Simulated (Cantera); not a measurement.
## Stirred combustor or abatement burner

A perfectly stirred reactor is fed with 3.08 % C2H6, 8.98 % O2, 87.9 % N2, equivalence ratio 1.2, at 0.440 bar; it is adiabatic with a 750 K inlet, and is followed from long to short residence time, starting on the burning branch (τ in s: 0.14, 0.073, 0.038, 0.02, 0.01, 0.0053, 0.0027, 0.0014, 0.00073, 0.00038, 0.00019, 0.0001, 5.2e-05).

Model: GRI-Mech 3.0 (53 species, 325 reactions), integrated in Cantera.

| τ (s) | T (K) | x C2H6 | x O2 | x CO2 | x OH | x H |
|---|---|---|---|---|---|---|
| 0.14 | 1673 | 1.89e-6 | 0.000233 | 0.0378 | 0.000442 | 0.00155 |
| 0.073 | 1669 | 3.04e-6 | 0.000355 | 0.0377 | 0.000527 | 0.00187 |
| 0.038 | 1663 | 5.03e-6 | 0.000538 | 0.0374 | 0.000612 | 0.00220 |
| 0.020 | 1656 | 8.46e-6 | 0.000815 | 0.0370 | 0.000691 | 0.00251 |
| 0.010 | 1646 | 1.54e-5 | 0.00130 | 0.0363 | 0.000761 | 0.00280 |
| 0.0053 | 1633 | 2.78e-5 | 0.00209 | 0.0349 | 0.000801 | 0.00297 |
| 0.0027 | 1609 | 5.74e-5 | 0.00377 | 0.0321 | 0.000780 | 0.00291 |
| 0.0014 | 750 | 0.0308 | 0.0898 | <1e-12 | <1e-12 | <1e-12 |
| 0.00073 | 750 | 0.0308 | 0.0898 | <1e-12 | <1e-12 | <1e-12 |
| 0.00038 | 750 | 0.0308 | 0.0898 | <1e-12 | <1e-12 | <1e-12 |
| 0.00019 | 750 | 0.0308 | 0.0898 | <1e-12 | <1e-12 | <1e-12 |
| 0.00010 | 750 | 0.0308 | 0.0898 | <1e-12 | <1e-12 | <1e-12 |
| 5.2e-5 | 750 | 0.0308 | 0.0898 | <1e-12 | <1e-12 | <1e-12 |
x: mole fraction; the columns are a selection and need not sum to one.
